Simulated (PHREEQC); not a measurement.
PHREEQC input (ion-association model, phreeqc.dat):

```
SOLUTION 1
  temp 25
  units mmol/kgw
  pH 7 charge
  F 31
  N(-3) 17.5
  Si 0.007
  Cl 0.75
END
```

Output:

```
Initial solution 1.

-----------------------------Solution composition------------------------------

	Elements           Molality       Moles

	Cl                7.500e-04   7.500e-04
	F                 3.100e-02   3.100e-02
	N(-3)             1.750e-02   1.750e-02
	Si                7.000e-06   7.000e-06

----------------------------Description of solution----------------------------

                                       pH  =   3.229      Charge balance
                                       pe  =   4.000
    Specific Conductance (µS/cm,  25°C)  = 2280
                        Density (g/cm³)  =   0.99750
                               Volume (L)  =   1.00345
                        Activity of water  =   0.999
                 Ionic strength (mol/kgw)  =   1.817e-02
                       Mass of water (kg)  =   1.000e+00
                 Total alkalinity (eq/kg)  =  -1.425e-02
                       Temperature (°C)  =  25.00
                  Electrical balance (eq)  =  -2.895e-15
 Percent error, 100*(Cat-|An|)/(Cat+|An|)  =  -0.00
                               Iterations  =  10
                                  Total H  = 1.110967e+02
                                  Total O  = 5.550622e+01

----------------------------Distribution of species----------------------------

                                               Log       Log       Log    mole V
   Species          Molality    Activity  Molality  Activity     Gamma  cm³/mol

   H+              6.611e-04   5.903e-04    -3.180    -3.229    -0.049      0.00
   OH-             1.965e-11   1.713e-11   -10.707   -10.766    -0.060     -3.99
   H2O             5.551e+01   9.992e-01     1.744    -0.000     0.000     18.07
Cl            7.500e-04
   Cl-             7.500e-04   6.549e-04    -3.125    -3.184    -0.059     18.17
F             3.100e-02
   F-              1.659e-02   1.446e-02    -1.780    -1.840    -0.060     -1.22
   HF              1.275e-02   1.280e-02    -1.895    -1.893     0.002     12.50
   HF2-            8.115e-04   7.104e-04    -3.091    -3.148    -0.058     22.16
   SiF6-2          7.000e-06   4.168e-06    -5.155    -5.380    -0.225     42.96
H(0)          4.913e-18
   H2              2.457e-18   2.467e-18   -17.610   -17.608     0.002     28.61
N(-3)         1.750e-02
   NH4+            1.750e-02   1.518e-02    -1.757    -1.819    -0.062     18.05
   NH3             1.459e-08   1.465e-08    -7.836    -7.834     0.002     24.42
O(0)          0.000e+00
   O2              0.000e+00   0.000e+00   -57.167   -57.165     0.002     30.40
Si            7.000e-06
   SiF6-2          7.000e-06   4.168e-06    -5.155    -5.380    -0.225     42.96
   H4SiO4          2.461e-12   2.471e-12   -11.609   -11.607     0.002     52.08
   H3SiO4-         7.061e-19   6.173e-19   -18.151   -18.210    -0.058     28.07
   H2SiO4-2        1.186e-28   7.113e-29   -27.926   -28.148    -0.222     (0)

------------------------------Saturation indices-------------------------------

  Phase               SI** log IAP   log K(298 K,   1 atm)

  Chalcedony       -8.06    -11.61   -3.55  SiO2
  H2(g)           -14.51    -17.61   -3.10  H2
  H2O(g)           -1.50     -0.00    1.50  H2O
  NH3(g)           -9.63     -7.83    1.80  NH3
  O2(g)           -54.27    -57.17   -2.89  O2
  Quartz           -7.63    -11.61   -3.98  SiO2
  SiO2(a)          -8.89    -11.61   -2.71  SiO2

**For a gas, SI = log10(fugacity). Fugacity = pressure * phi / 1 atm.
  For ideal gases, phi = 1.
```

No solid was allowed to form. SiF6-2 is the database's only silicon fluoride. Rows of some solids may be left out of the saturation table. The pe isn't typed and stays at its default of 4, so the indices of metals, sulfur and redox gases mean little. The printed conductance leaves out ions that have no diffusion coefficient in the database.
